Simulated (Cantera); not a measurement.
# Gas-phase reforming

A perfectly stirred reactor is fed with 51.8 % CH4, 29.5 % CO2, 18.7 % H2, at 750 Torr; it is held at 1950 K, and followed from long to short residence time.

Model: GRI-Mech 3.0 (53 species, 325 reactions), integrated in Cantera. GRI-Mech 3.0 stops at C3 and has no aromatics, soot or wall deposition, so with more carbon than oxygen in the feed, carbon stays in small species such as C2H2 where larger ones or solid carbon would form.

```json
[
 {"τ (s)": "1.1", "x CH4": "0.00646", "x CO2": "0.00120", "x H2": "0.598", "x CH2": "3.74e-7", "x H2O2": "<1e-12", "x O": "7.07e-10", "x CH2CO": "3.32e-6"},
 {"τ (s)": "0.51", "x CH4": "0.00895", "x CO2": "0.00230", "x H2": "0.589", "x CH2": "5.33e-7", "x H2O2": "<1e-12", "x O": "1.31e-9", "x CH2CO": "6.02e-6"},
 {"τ (s)": "0.23", "x CH4": "0.0127", "x CO2": "0.00424", "x H2": "0.574", "x CH2": "7.80e-7", "x H2O2": "<1e-12", "x O": "2.28e-9", "x CH2CO": "1.11e-5"},
 {"τ (s)": "0.11", "x CH4": "0.0175", "x CO2": "0.00702", "x H2": "0.555", "x CH2": "1.11e-6", "x H2O2": "1.21e-12", "x O": "3.45e-9", "x CH2CO": "1.91e-5"},
 {"τ (s)": "0.048", "x CH4": "0.0251", "x CO2": "0.0117", "x H2": "0.526", "x CH2": "1.64e-6", "x H2O2": "2.91e-12", "x O": "4.92e-9", "x CH2CO": "3.29e-5"},
 {"τ (s)": "0.022", "x CH4": "0.0353", "x CO2": "0.0186", "x H2": "0.495", "x CH2": "2.29e-6", "x H2O2": "5.45e-12", "x O": "6.21e-9", "x CH2CO": "5.02e-5"},
 {"τ (s)": "0.0099", "x CH4": "0.0509", "x CO2": "0.0306", "x H2": "0.464", "x CH2": "3.10e-6", "x H2O2": "8.25e-12", "x O": "7.12e-9", "x CH2CO": "6.81e-5"},
 {"τ (s)": "0.0045", "x CH4": "0.0747", "x CO2": "0.0517", "x H2": "0.438", "x CH2": "3.95e-6", "x H2O2": "9.49e-12", "x O": "7.33e-9", "x CH2CO": "7.79e-5"},
 {"τ (s)": "0.0021", "x CH4": "0.110", "x CO2": "0.0861", "x H2": "0.420", "x CH2": "4.73e-6", "x H2O2": "8.09e-12", "x O": "6.77e-9", "x CH2CO": "7.27e-5"},
 {"τ (s)": "0.00094", "x CH4": "0.165", "x CO2": "0.137", "x H2": "0.403", "x CH2": "5.46e-6", "x H2O2": "4.98e-12", "x O": "5.58e-9", "x CH2CO": "5.33e-5"},
 {"τ (s)": "0.00043", "x CH4": "0.235", "x CO2": "0.189", "x H2": "0.375", "x CH2": "6.17e-6", "x H2O2": "2.50e-12", "x O": "4.29e-9", "x CH2CO": "3.12e-5"}
]
```
x: mole fraction; the columns are a selection and need not sum to one.
